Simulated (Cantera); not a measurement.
**Stirred combustor or abatement burner**

A perfectly stirred reactor is fed with C2H4 : O2 : N2 = 1 : 5.17 : 16.6 (molar parts), equivalence ratio 0.58, at 3.20 bar; it is adiabatic with a 300 K inlet, and is followed from long to short residence time, starting on the burning branch (τ in s: 0.03, 0.012, 0.0049, 0.002, 0.00081, 0.00033, 0.00013, 5.4e-05, 2.2e-05, 9e-06).

Detailed kinetics in Cantera: GRI-Mech 3.0 (53 species, 325 reactions). GRI-Mech 3.0 was tuned for natural gas; its chemistry of ethylene as a main component is partial and can be far from experiment.

| τ (s) | T (K) | x C2H4 | x O2 | x HCN | x H2O2 | x CH2O | x H2O | x CH2 |
|---|---|---|---|---|---|---|---|---|
| 0.030 | 1917 | 5.99e-6 | 0.0951 | 9.70e-9 | 1.14e-7 | 3.96e-7 | 0.0870 | 1.81e-8 |
| 0.012 | 1911 | 1.09e-5 | 0.0952 | 1.24e-8 | 1.54e-7 | 7.97e-7 | 0.0868 | 4.25e-8 |
| 0.0049 | 1901 | 1.90e-5 | 0.0954 | 1.57e-8 | 2.16e-7 | 1.56e-6 | 0.0863 | 9.66e-8 |
| 0.0020 | 1885 | 3.25e-5 | 0.0958 | 1.94e-8 | 3.08e-7 | 3.08e-6 | 0.0857 | 2.17e-7 |
| 0.00081 | 1859 | 5.62e-5 | 0.0966 | 2.49e-8 | 4.42e-7 | 6.18e-6 | 0.0849 | 4.87e-7 |
| 0.00033 | 1817 | 0.000101 | 0.0982 | 3.66e-8 | 6.45e-7 | 1.27e-5 | 0.0837 | 1.07e-6 |
| 0.00013 | 1745 | 0.000209 | 0.102 | 6.40e-8 | 1.01e-6 | 2.86e-5 | 0.0820 | 2.43e-6 |
| 5.4e-5 | 1622 | 0.000593 | 0.110 | 1.12e-7 | 1.90e-6 | 8.02e-5 | 0.0796 | 5.37e-6 |
| 2.2e-5 | 300 | 0.0439 | 0.227 | <1e-12 | <1e-12 | <1e-12 | <1e-12 | <1e-12 |
| 9.0e-6 | 300 | 0.0439 | 0.227 | <1e-12 | <1e-12 | <1e-12 | <1e-12 | <1e-12 |
x: mole fraction; the columns are a selection and need not sum to one.
